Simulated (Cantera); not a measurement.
Premixed flame

A freely propagating, adiabatic, planar premixed flame of C2H6 : O2 : N2 = 1 : 4.32 : 16.2 (molar parts), unburnt at 675 K and 3.60 bar; mixture-averaged transport, grid criteria slope 0.08 and curve 0.16, no radiation.

Model: GRI-Mech 3.0 (53 species, 325 reactions), integrated in Cantera. Burning velocities carry a grid error of a few per cent, more on coarse grids.

```
z (mm)   T (K)  u (m/s)   x C2H6    x O2      x OH    x N2O       x H    x C2H4
-------  -----  -------  -------  ------  --------  -------  --------  --------
-0.312     676     1.13   0.0464   0.201     <1e-8    <1e-8     <1e-8   1.92e-6
-0.208     678     1.14   0.0463   0.200     <1e-8    <1e-8     <1e-8   1.22e-5
-0.156     687     1.15   0.0461   0.199     <1e-8    <1e-8     <1e-8   5.60e-5
-0.104     735     1.24   0.0449   0.194     <1e-8    <1e-8     <1e-8  0.000383
-0.0519   1025     1.76   0.0335   0.165   1.11e-5  3.94e-8   1.05e-5   0.00327
-0.0260   1380     2.41   0.0153   0.129  0.000201  1.09e-7  0.000195   0.00561
0         1754     3.10  0.00113  0.0864   0.00212  2.53e-7   0.00159   0.00256
0.0260    1925     3.40  3.88e-6  0.0622   0.00603  4.66e-7   0.00310  0.000128
0.0519    1996     3.51    <1e-8  0.0529   0.00793  6.30e-7   0.00343   2.17e-6
0.104     2085     3.64    <1e-8  0.0464   0.00864  7.49e-7   0.00288     <1e-8
0.208     2181     3.79    <1e-8  0.0420   0.00803  8.21e-7   0.00167     <1e-8
0.416     2258     3.90    <1e-8  0.0392   0.00654  8.52e-7  0.000720     <1e-8
0.831     2304     3.97    <1e-8  0.0376   0.00517  7.54e-7  0.000311     <1e-8
```
x: mole fraction of selected species; z is measured from the peak of heat release.

laminar burning velocity: 113 cm/s
thermal thickness: 0.104 mm
peak x(OH): 0.00864
peak x(H): 0.00343
peak x(C2H4): 0.00564
grid points: 139
